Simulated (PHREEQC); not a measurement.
A made-up water analysis in mg/L, 25 °C, pH 5.78, pe 2.3: Na 129; K 9.02; Ca 81.8; Mg 34.1; Cl 222; S(6) as SO4 175; Alkalinity as HCO3 175; Ba 2.75.

Valence states are taken as typed.

Computed with PHREEQC (ion-association model, wateq4f.dat).

The ionic strength comes out as 0.0165 mol/kgw. What activity coefficients do H+, CaHCO3+, KSO4-, Ba+2, MgHCO3+ get?

H+ 0.90, CaHCO3+ 0.89, KSO4- 0.89, Ba+2 0.61, MgHCO3+ 0.88.

No solid was allowed to form. The solution is supersaturated, for example in Barite, so a real one may precipitate; this is no full list. Complexes and solids missing from the database can't appear.
